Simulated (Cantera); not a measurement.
Cantera with NASA thermochemical tables; ideal gases at 1 bar, condensed phases pure. Values are per mole of reaction as written; species without (g) are pure solids or liquids, kept so even where they would boil at 1 bar.

PbF2 ⇌ Pb(g) + F2(g)

| T (K) | ΔH° (kJ) | ΔS° (J/K) | ΔG° (kJ) | log10 K | condensed phases |
|---|---|---|---|---|---|
| 300 | 872.1 | 265.1 | 792.6 | -138.00 | PbF2(s) |
| 648 | 860.3 | 241.3 | 704.0 | -56.75 | PbF2(s) |
| 848 | [?] | [?] | [?] | [?] | PbF2(s) |
| 1048 | 840.7 | 216.4 | 613.9 | -30.60 | PbF2(s) |
| 1248 | [?] | [?] | [?] | [?] | PbF2(l) |
| 1448 | [?] | [?] | [?] | [?] | PbF2(l) |
| 1648 | 797.5 | 181.8 | 497.9 | -15.78 | PbF2(l) |
| 1848 | 788.0 | 176.4 | 462.1 | -13.06 | PbF2(l) |
| 2048 | [?] | [?] | [?] | [?] | PbF2(l) |
| 2248 | 770.1 | 167.5 | 393.4 | -9.14 | PbF2(l) |

Q: Complete the blanks.

A: 
- 848, ΔH° (kJ): 847.0
- 848, ΔS° (J/K): 223.1
- 848, ΔG° (kJ): 657.8
- 848, log10 K: -40.52
- 1248, ΔH° (kJ): 817.3
- 1248, ΔS° (J/K): 195.5
- 1248, ΔG° (kJ): 573.2
- 1248, log10 K: -23.99
- 1448, ΔH° (kJ): 807.3
- 1448, ΔS° (J/K): 188.1
- 1448, ΔG° (kJ): 534.9
- 1448, log10 K: -19.30
- 2048, ΔH° (kJ): 778.9
- 2048, ΔS° (J/K): 171.6
- 2048, ΔG° (kJ): 427.3
- 2048, log10 K: -10.90
